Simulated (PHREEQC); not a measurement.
A made-up water analysis in mmol/kgw, 20 °C, pH 3.46, pe 9.7: Na 31.1; K 2.34; Ca 2.13; Mg 2.9; Cl 7.21; S(6) 17.7; Si 0.357; Zn 1.24; Fe(3) 0.0383; Sr 0.84.

Na is adjusted to close the charge balance.
Valence states are taken as typed.

Model: ion-association model, phreeqc.dat, run in PHREEQC.

Each row changes one thing in this solution. Precipitation was switched off in this run.

```csv
case,ionic strength (mol/kgw),SO4-2 (mol/kgw),Mg+2 (mol/kgw),Ca+2 (mol/kgw),MgSO4 (mol/kgw),NaSO4- (mol/kgw),SI of Chalcedony (SiO2)
as made,0.0548,0.0139,0.00180,0.00142,0.00110,0.000748,+0.17
Ca from 2.13 to 4.26 mmol/kgw,[?],0.0135,0.00182,0.00288,0.00108,0.000602,+0.17
temperature from 20 to 70 °C at the same typed pH,0.0503,0.0125,0.00113,0.00136,0.00177,[?],[?]
Cl from 7.21 to 14.4 mmol/kgw,[?],0.0139,0.00185,[?],0.00105,0.000924,+0.17
```

Problem. Some entries are withheld; supply them.

Solution. 
- Ca from 2.13 to 4.26 mmol/kgw, ionic strength (mol/kgw): 0.0547
- temperature from 20 to 70 °C at the same typed pH, NaSO4- (mol/kgw): 0.000830
- temperature from 20 to 70 °C at the same typed pH, SI of Chalcedony (SiO2): -0.34
- Cl from 7.21 to 14.4 mmol/kgw, ionic strength (mol/kgw): 0.0621
- Cl from 7.21 to 14.4 mmol/kgw, Ca+2 (mol/kgw): 0.00146

Species that the database lacks are ignored. Some of these states are supersaturated (in Celestite, Jarosite-K, for instance). Constants without temperature data keep their 25 °C values here.
